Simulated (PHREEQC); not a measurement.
Predominance of Pb at 10 °C: total Pb 9e-05 mol/kgw, S(6) 0.011, in an inert sodium salt; pH is set by adding NaOH or an inert acid, and the ionic strength runs from 0.052 to 0.48 mol/kgw over the map. No CO2 enters from the air. The second axis is log10 of total F in mol/kgw; Pb is present as Pb, under 0.21 atm of O2. The run lets PbF2, Litharge, Anglesite, Larnakite precipitate or redissolve, and no other solid.  Each point names the form that holds most of the Pb.

All values are PHREEQC results (ion-association model, wateq4f.dat), not measurements.

```
log total F | pH from 1 to 9 in steps of 0.67
    -1 | 3  1  1  1  1  1  1  1  1  2  2  2  2
  -1.5 | 3  1  1  1  1  1  1  1  1  2  2  2  2
    -2 | 3  1  1  1  1  1  1  1  1  2  2  2  2
  -2.5 | 3  1  1  1  1  1  1  1  1  2  2  2  2
    -3 | 3  1  1  1  1  1  1  1  1  2  2  2  2
  -3.5 | 3  1  1  1  1  1  1  1  1  2  2  2  2
    -4 | 3  1  1  1  1  1  1  1  1  2  2  2  2
  -4.5 | 3  1  1  1  1  1  1  1  1  2  2  2  2
    -5 | 3  1  1  1  1  1  1  1  1  2  2  2  2
  -5.5 | 3  1  1  1  1  1  1  1  1  2  2  2  2
    -6 | 3  1  1  1  1  1  1  1  1  2  2  2  2
  -6.5 | 3  1  1  1  1  1  1  1  1  2  2  2  2
    -7 | 3  1  1  1  1  1  1  1  1  2  2  2  2
```

Key: 1 = Anglesite (solid), 2 = Larnakite (solid), 3 = Pb+2.

Phases and species missing from the database can't appear, and slow reactions may keep a real system off this map. Away from 25 °C the constants follow the database's enthalpies or fits; those with neither stay at their 25 °C values.
